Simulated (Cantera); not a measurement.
An isothermal, constant-pressure homogeneous reactor starts with 1.56 % C2H6, 0.897 % O2, 97.5 % N2, at 1498 K and 1000000 Pa.

Cantera simulation using GRI-Mech 3.0 (53 species, 325 reactions); the numbers are that mechanism's predictions, not measurements. GRI-Mech 3.0 stops at C3 and has no aromatics, soot or wall deposition, so with more carbon than oxygen in the feed, carbon stays in small species such as C2H2 where larger ones or solid carbon would form.

x: mole fraction; the columns are a selection and need not sum to one.

```csv
t (s),x C2H6,x O2,x O,x H2O,x HO2,x CH2O,x CO2
7.00e-6,0.0151,0.00893,1.94e-7,3.79e-5,1.07e-5,1.41e-5,[?]
2.39e-5,0.0120,0.00856,4.86e-7,0.000450,1.84e-5,0.000149,[?]
8.13e-5,0.00359,0.00628,1.30e-6,0.00246,1.72e-5,0.000281,[?]
0.000277,0.000181,0.00191,2.00e-7,0.00544,2.69e-6,5.91e-5,[?]
0.000945,4.20e-5,0.000650,1.89e-8,0.00628,5.07e-7,1.19e-5,[?]
0.00322,1.22e-5,0.000226,2.23e-9,0.00658,1.01e-7,2.61e-6,[?]
0.0110,3.77e-6,6.17e-5,2.68e-10,0.00668,1.60e-8,5.40e-7,[?]
0.0374,2.12e-6,5.31e-6,1.63e-11,0.00668,1.06e-9,5.75e-8,[?]
0.128,1.91e-6,3.54e-9,<1e-12,0.00655,<1e-12,1.59e-8,[?]
0.435,1.68e-6,<1e-12,<1e-12,0.00622,<1e-12,1.42e-8,[?]
1.48,1.41e-6,<1e-12,<1e-12,0.00571,<1e-12,1.18e-8,[?]
5.05,1.33e-6,<1e-12,<1e-12,0.00477,<1e-12,8.92e-9,[?]
17.2,1.30e-6,<1e-12,<1e-12,0.00291,<1e-12,5.42e-9,[?]
58.7,1.23e-6,<1e-12,<1e-12,0.000829,<1e-12,3.12e-9,[?]
200,1.19e-6,<1e-12,<1e-12,2.65e-5,<1e-12,2.55e-9,[?]
```

### Question
Complete the blanks.

### Answer

- 7.00e-6, x CO2: 3.29e-7
- 2.39e-5, x CO2: 4.36e-6
- 8.13e-5, x CO2: 4.11e-5
- 0.000277, x CO2: 0.000212
- 0.000945, x CO2: 0.000297
- 0.00322, x CO2: 0.000346
- 0.0110, x CO2: 0.000384
- 0.0374, x CO2: 0.000429
- 0.128, x CO2: 0.000528
- 0.435, x CO2: 0.000739
- 1.48, x CO2: 0.000891
- 5.05, x CO2: 0.000796
- 17.2, x CO2: 0.000532
- 58.7, x CO2: 0.000165
- 200, x CO2: 5.39e-6
